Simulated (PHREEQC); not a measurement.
Part of a PHREEQC output (ion-association model, phreeqc.dat) (species under 1e-09 mol/kgw left out):

```
Initial solution 1.

-----------------------------Solution composition------------------------------

	Elements           Molality       Moles

	C(4)              1.760e-03   1.760e-03
	S(6)              2.600e-02   2.600e-02
	Si                3.000e-04   3.000e-04

----------------------------Description of solution----------------------------

                                       pH  =   1.605      Charge balance
                                       pe  =   4.000
    Specific Conductance (µS/cm,  90°C)  = 29088
                        Density (g/cm³)  =   0.96687
                               Volume (L)  =   1.03702
                        Activity of water  =   0.999
                 Ionic strength (mol/kgw)  =   3.203e-02
                       Mass of water (kg)  =   1.000e+00
                 Total alkalinity (eq/kg)  =  -5.200e-02
                       Total CO2 (mol/kg)  =   1.760e-03
                       Temperature (°C)  =  90.00
                  Electrical balance (eq)  =   1.388e-17
 Percent error, 100*(Cat-|An|)/(Cat+|An|)  =   0.00
                               Iterations  =  10
                                  Total H  = 1.110656e+02
                                  Total O  = 5.561494e+01

----------------------------Distribution of species----------------------------

                                               Log       Log       Log    mole V
   Species          Molality    Activity  Molality  Activity     Gamma  cm³/mol

   H+              2.902e-02   2.483e-02    -1.537    -1.605    -0.068      0.00
   H2O             5.551e+01   9.990e-01     1.744    -0.000     0.000     18.66
C(4)          1.760e-03
   CO2             1.759e-03   1.772e-03    -2.755    -2.751     0.003     38.10
   (CO2)2          2.529e-07   2.548e-07    -6.597    -6.594     0.003     76.21
   HCO3-           3.580e-08   2.986e-08    -7.446    -7.525    -0.079     25.49
S(6)          2.600e-02
   HSO4-           2.298e-02   1.898e-02    -1.639    -1.722    -0.083     41.31
   SO4-2           3.016e-03   1.435e-03    -2.521    -2.843    -0.322     15.06
Si            3.000e-04
   H4SiO4          3.000e-04   3.022e-04    -3.523    -3.520     0.003     49.08

------------------------------Saturation indices-------------------------------

  Phase               SI** log IAP   log K(363 K,   1 atm)

  Chalcedony       -0.59     -3.52   -2.93  SiO2
  CO2(g)           -0.81     -2.75   -1.94  CO2
  H2(g)           -11.47    -14.59   -3.12  H2
  H2O(g)           -0.16     -0.00    0.16  H2O
  O2(g)           -42.86    -45.98   -3.11  O2
  Quartz           -0.32     -3.52   -3.19  SiO2
  SiO2(a)          -1.25     -3.52   -2.27  SiO2

**For a gas, SI = log10(fugacity). Fugacity = pressure * phi / 1 atm.
  For ideal gases, phi = 1.
```

**Question.** What share of the S does its main species hold, and what mean charge does dissolved S carry?

**Answer.** HSO4- holds 88 % of the S; over all its species the charge per S is -1.12.

This is a speciation only: nothing precipitates in the calculation. Away from 25 °C the constants follow the database's enthalpies or fits; those with neither stay at their 25 °C values. Rows of some solids may be left out of the saturation table. The pe isn't typed and stays at its default of 4, so the indices of metals, sulfur and redox gases mean little. Solids whose constants lack an enthalpy keep their 25 °C log K in the table.
